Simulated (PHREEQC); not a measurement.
Part of a PHREEQC output (ion-association model, wateq4f.dat) (species under 1e-09 mol/kgw left out):

```
Initial solution 1.

-----------------------------Solution composition------------------------------

	Elements           Molality       Moles

	C(4)              3.752e-02   3.752e-02  Equilibrium with CO2(g)
	Cl                5.155e-02   5.155e-02
	K                 4.750e-02   4.750e-02
	Na                4.050e-03   4.050e-03
	S(6)              9.500e-02   9.500e-02

----------------------------Description of solution----------------------------

                                       pH  =   1.024      Charge balance
                                       pe  =   4.000
                        Activity of water  =   0.994
                 Ionic strength (mol/kgw)  =   1.890e-01
                       Mass of water (kg)  =   1.000e+00
                 Total alkalinity (eq/kg)  =  -1.900e-01
                       Total CO2 (mol/kg)  =   3.752e-02
                       Temperature (°C)  =  20.00
                  Electrical balance (eq)  =   8.574e-13
 Percent error, 100*(Cat-|An|)/(Cat+|An|)  =   0.00
                               Iterations  =  11
                                  Total H  = 1.112024e+02
                                  Total O  = 5.596125e+01

----------------------------Distribution of species----------------------------

                                               Log       Log       Log    mole V
   Species          Molality    Activity  Molality  Activity     Gamma  cm³/mol

   H+              1.181e-01   9.462e-02    -0.928    -1.024    -0.096      0.00
   H2O             5.551e+01   9.940e-01     1.744    -0.003     0.000     18.05
C(4)          3.752e-02
   CO2             3.752e-02   3.919e-02    -1.426    -1.407     0.019     (0)
   HCO3-           2.275e-07   1.709e-07    -6.643    -6.767    -0.124     (0)
Cl            5.155e-02
   Cl-             5.155e-02   3.701e-02    -1.288    -1.432    -0.144     (0)
K             4.750e-02
   K+              4.571e-02   3.282e-02    -1.340    -1.484    -0.144     (0)
   KSO4-           1.794e-03   1.348e-03    -2.746    -2.870    -0.124     (0)
Na            4.050e-03
   Na+             3.929e-03   2.940e-03    -2.406    -2.532    -0.126     (0)
   NaSO4-          1.213e-04   9.113e-05    -3.916    -4.040    -0.124     (0)
S(6)          9.500e-02
   HSO4-           7.188e-02   5.280e-02    -1.143    -1.277    -0.134     (0)
   SO4-2           2.120e-02   6.387e-03    -1.674    -2.195    -0.521     (0)
   KSO4-           1.794e-03   1.348e-03    -2.746    -2.870    -0.124     (0)
   NaSO4-          1.213e-04   9.113e-05    -3.916    -4.040    -0.124     (0)

------------------------------Saturation indices-------------------------------

  Phase               SI** log IAP   log K(293 K,   1 atm)

  CO2(g)            0.00     -1.41   -1.41  CO2
  H2(g)           -10.05    -13.18   -3.13  H2
  H2O(g)           -1.64     -0.00    1.64  H2O
  Halite           -5.53     -3.96    1.57  NaCl
  Mirabilite       -5.93     -7.28   -1.35  Na2SO4:10H2O
  Nahcolite        -8.70     -9.30   -0.59  NaHCO3
  Natron          -19.70    -21.21   -1.51  Na2CO3:10H2O
  O2(g)           -64.82    -67.67   -2.85  O2
  Thenardite       -7.09     -7.26   -0.17  Na2SO4
  Thermonatrite   -21.34    -21.18    0.16  Na2CO3:H2O
  Trona           -29.92    -30.49   -0.57  NaHCO3:Na2CO3:2H2O

**For a gas, SI = log10(fugacity). Fugacity = pressure * phi / 1 atm.
  For ideal gases, phi = 1.
```

**Question.** What share of the K does its main species hold, and what mean charge does dissolved K carry?

**Answer.** K+ holds 96 % of the K; over all its species the charge per K is 0.92.

This is a speciation only: nothing precipitates in the calculation. Species that the database lacks are ignored. Rows of some solids may be left out of the saturation table. The pe isn't typed and stays at its default of 4, so the indices of metals, sulfur and redox gases mean little.
